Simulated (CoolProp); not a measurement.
A single-stage vapour-compression cycle with the fluid: evaporating at 284.15 K (dew point), condensing at 349.15 K (bubble point), superheat 2 K, subcooling 2 K, compressor efficiency 0.9, no pressure losses. The same conditions are run with several fluids, on thermodynamics alone (safety and materials aside).

Values from CoolProp's reference Helmholtz-energy equation of state of each fluid (R1224YDZ: Akasaka 2023; isohexane: Lemmon 2006; R123: Younglove 1994; isopentane: Lemmon 2006; R134a: Tillner-Roth 1994; R11: Jacobsen 1992).

Q: Rank R1224YDZ, isohexane, R123, isopentane, R134a, R11 by cooling COP, highest first.

A: R11 (3.17), R123 (2.98), isohexane (2.87), isopentane (2.82), R1224YDZ (2.75), R134a (2.40)

```tsv
fluid	pressure ratio	discharge temperature (K)	refrigerating effect (kJ/kg)	volumetric capacity (kJ/m³)
R1224YDZ	7.65	349.2	97.7	555
isohexane	10.7	349.2	213	119
R123	8.38	349.8	113	392
isopentane	7.62	349.2	209	355
R134a	5.64	360.2	95.6	1980
R11	7.52	363.6	130	487
```

The compression ends wet for: R1224YDZ; isohexane; isopentane.
